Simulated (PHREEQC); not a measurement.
Part of a PHREEQC output (ion-association model, wateq4f.dat) (species under 1e-09 mol/kgw left out):

```
Initial solution 1.

-----------------------------Solution composition------------------------------

	Elements           Molality       Moles

	C(4)              2.100e-04   2.100e-04
	Na                4.200e-04   4.200e-04
	Tma               2.300e-03   2.300e-03

----------------------------Description of solution----------------------------

                                       pH  =  11.028      Charge balance
                                       pe  =   4.000
                        Activity of water  =   1.000
                 Ionic strength (mol/kgw)  =   2.901e-03
                       Mass of water (kg)  =   1.000e+00
                 Total alkalinity (eq/kg)  =   2.720e-03
                       Total CO2 (mol/kg)  =   2.100e-04
                       Temperature (°C)  =  35.00
                  Electrical balance (eq)  =  -1.450e-14
 Percent error, 100*(Cat-|An|)/(Cat+|An|)  =  -0.00
                               Iterations  =   8
                                  Total H  = 1.110148e+02
                                  Total O  = 5.550917e+01

----------------------------Distribution of species----------------------------

                                               Log       Log       Log    mole V
   Species          Molality    Activity  Molality  Activity     Gamma  cm³/mol

   OH-             2.326e-03   2.189e-03    -2.633    -2.660    -0.026     (0)
   H2O             5.551e+01   9.999e-01     1.744    -0.000     0.000     18.12
C(4)          2.100e-04
   CO3-2           1.825e-04   1.443e-04    -3.739    -3.841    -0.102     (0)
   HCO3-           2.566e-05   2.420e-05    -4.591    -4.616    -0.026     (0)
   NaCO3-          1.829e-06   1.724e-06    -5.738    -5.763    -0.026     (0)
   NaHCO3          5.357e-09   5.360e-09    -8.271    -8.271     0.000     (0)
Na            4.200e-04
   Na+             4.182e-04   3.940e-04    -3.379    -3.405    -0.026     (0)
   NaCO3-          1.829e-06   1.724e-06    -5.738    -5.763    -0.026     (0)
   NaHCO3          5.357e-09   5.360e-09    -8.271    -8.271     0.000     (0)
Tma           2.300e-03
   Tma+            2.300e-03   2.166e-03    -2.638    -2.664    -0.026     (0)

------------------------------Saturation indices-------------------------------

  Phase               SI** log IAP   log K(308 K,   1 atm)

  CO2(g)           -7.76     -9.33   -1.58  CO2
  H2(g)           -30.06    -33.25   -3.19  H2
  H2O(g)           -1.26     -0.00    1.26  H2O
  Nahcolite        -7.56     -8.02   -0.46  NaHCO3
  Natron           -9.71    -10.65   -0.94  Na2CO3:10H2O
  O2(g)           -19.81    -22.76   -2.96  O2
  Thermonatrite   -10.71    -10.65    0.06  Na2CO3:H2O
  Trona           -17.45    -18.67   -1.22  NaHCO3:Na2CO3:2H2O

**For a gas, SI = log10(fugacity). Fugacity = pressure * phi / 1 atm.
  For ideal gases, phi = 1.
```

Task: What share of the C does its main species hold, and what mean charge does dissolved C carry?

Result: CO3-2 holds 87 % of the C; over all its species the charge per C is -1.87.

No solid was allowed to form. (CH3)4N+ isn't in the database: it is added as a free cation with an ion size of 4 Å. Rows of some solids may be left out of the saturation table. The pe isn't typed and stays at its default of 4, so the indices of metals, sulfur and redox gases mean little. Solids whose constants lack an enthalpy keep their 25 °C log K in the table.
